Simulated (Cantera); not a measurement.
A closed system holds: 1 mol SiC, 0.0014 mol O2, a varied amount of H2, at 16.0 Pa.

Cantera equilibrium calculation (NASA polynomials, part measured and part estimated; ideal gas, pure solids and liquids). Candidate condensed phases: C, C6H6, C7H8, C8H18, H2O, Si, SiC, SiO2; 123 gas species. Mutual solubility and eutectic melting of coexisting phases are not modelled. Rates play no part.

Question: What condenses at these points (T in °C, n(H2) in mol): (750, 200); (1850, 420); (1550, 88); (1750, 310); (1950, 530); (1050, 750); (1050, 640); (1850, 750)?

Answer: 
```
T (°C)  n(H2) in mol  condensed phases  Si condensed (%)
------  ------------  ----------------  ----------------
750              200        SiC + SiO2             100.0
1850             420          gas only               0.0
1550              88           C + SiC              93.0
1750             310                 C               0.0
1950             530          gas only               0.0
1050             750               SiC              99.9
1050             640               SiC              99.9
1850             750          gas only               0.0
```
